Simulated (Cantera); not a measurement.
Predominance diagram of Fe at 827 °C against the partial pressures of O2 and SO2 (log10, bar). Source: NASA polynomial tables (part measured, part estimated), evaluated in Cantera. Candidates: Fe(α), FeO(s), FeS(s), Fe2O3(s), Fe2(SO4)3(s), Fe3O4(s). Only these pure phases compete in this equilibrium. FeO, FeS: taken at fixed stoichiometry.

```
log p(SO2) \ log p(O2)
        columns: -31, -29.7, -28.3, -27, -25.6, -24.3, -22.9, -21.6, -20.2, -18.9, -17.5, -16.2, -14.8, -13.5, -12.1, -10.8, -9.4, -8.1, -6.7, -5.4, -4, -2.7, -1.3, 0
      0  A A A A A A A A A A A A A B C C C D D D D D D D
   -0.9  A A A A A A A A A A A A A B C C C D D D D D D D
   -1.8  A A A A A A A A A A A A B C C C C D D D D D D D
   -2.8  A A A A A A A A A A A B B C C C C D D D D D D D
   -3.7  A A A A A A A A A A B B C C C C C D D D D D D D
   -4.6  A A A A A A A A A A B B C C C C C D D D D D D D
   -5.5  A A A A A A A A A B B B C C C C C D D D D D D D
   -6.5  A A A A A A A A B B B E C C C C C D D D D D D D
   -7.4  A A A A A A A A B B B E C C C C C D D D D D D D
   -8.3  A A A A A A A B B B E E C C C C C D D D D D D D
   -9.2  A A A A A A B B B B E E C C C C C D D D D D D D
  -10.2  A A A A A A B B B E E E C C C C C D D D D D D D
  -11.1  A A A A A B B B B E E E C C C C C D D D D D D D
    -12  A A A A B B B B F E E E C C C C C D D D D D D D
```

A: out of reach (another gas would pass 10 bar, or a non-metal would condense); B: FeS(s); C: Fe3O4(s); D: Fe2O3(s); E: FeO(s); F: Fe(α).
